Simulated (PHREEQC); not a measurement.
PHREEQC input (ion-association model, wateq4f.dat):

```
SOLUTION 1
  temp 80
  units mol/kgw
  pH 7 charge
  S(6) 0.052
  Na 0.052
  Cl 0.46
  B 8.4e-05
END
```

Output (species under 1e-10 mol/kgw left out):

```
Initial solution 1.

-----------------------------Solution composition------------------------------

	Elements           Molality       Moles

	B                 8.400e-05   8.400e-05
	Cl                4.600e-01   4.600e-01
	Na                5.200e-02   5.200e-02
	S(6)              5.200e-02   5.200e-02

----------------------------Description of solution----------------------------

                                       pH  =   0.465      Charge balance
                                       pe  =   4.000
                        Activity of water  =   0.983
                 Ionic strength (mol/kgw)  =   5.147e-01
                       Mass of water (kg)  =   1.000e+00
                 Total alkalinity (eq/kg)  =  -5.120e-01
                       Temperature (°C)  =  80.00
                  Electrical balance (eq)  =  -6.534e-12
 Percent error, 100*(Cat-|An|)/(Cat+|An|)  =  -0.00
                               Iterations  =   9
                                  Total H  = 1.115247e+02
                                  Total O  = 5.571447e+01

----------------------------Distribution of species----------------------------

                                               Log       Log       Log    mole V
   Species          Molality    Activity  Molality  Activity     Gamma  cm³/mol

   H+              4.614e-01   3.431e-01    -0.336    -0.465    -0.129      0.00
   H2O             5.551e+01   9.826e-01     1.744    -0.008     0.000     18.54
B             8.400e-05
   H3BO3           8.400e-05   9.457e-05    -4.076    -4.024     0.051     (0)
Cl            4.600e-01
   Cl-             4.600e-01   2.811e-01    -0.337    -0.551    -0.214     (0)
Na            5.200e-02
   Na+             5.192e-02   3.515e-02    -1.285    -1.454    -0.169     (0)
   NaSO4-          8.382e-05   5.571e-05    -4.077    -4.254    -0.177     (0)
S(6)          5.200e-02
   HSO4-           5.056e-02   3.220e-02    -1.296    -1.492    -0.196     (0)
   SO4-2           1.359e-03   2.356e-04    -2.867    -3.628    -0.761     (0)
   NaSO4-          8.382e-05   5.571e-05    -4.077    -4.254    -0.177     (0)

------------------------------Saturation indices-------------------------------

  Phase               SI** log IAP   log K(353 K,   1 atm)

  H2(g)            -8.93    -12.28   -3.35  H2
  H2O(g)           -0.32     -0.01    0.31  H2O
  Halite           -3.69     -2.01    1.69  NaCl
  Mirabilite       -7.67     -6.61    1.05  Na2SO4:10H2O
  O2(g)           -49.74    -52.85   -3.11  O2
  Thenardite       -6.29     -6.54   -0.24  Na2SO4

**For a gas, SI = log10(fugacity). Fugacity = pressure * phi / 1 atm.
  For ideal gases, phi = 1.
```

This is a speciation only: nothing precipitates in the calculation. Away from 25 °C the constants follow the database's enthalpies or fits; those with neither stay at their 25 °C values. Rows of some solids may be left out of the saturation table. The pe isn't typed and stays at its default of 4, so the indices of metals, sulfur and redox gases mean little. Solids whose constants lack an enthalpy keep their 25 °C log K in the table.
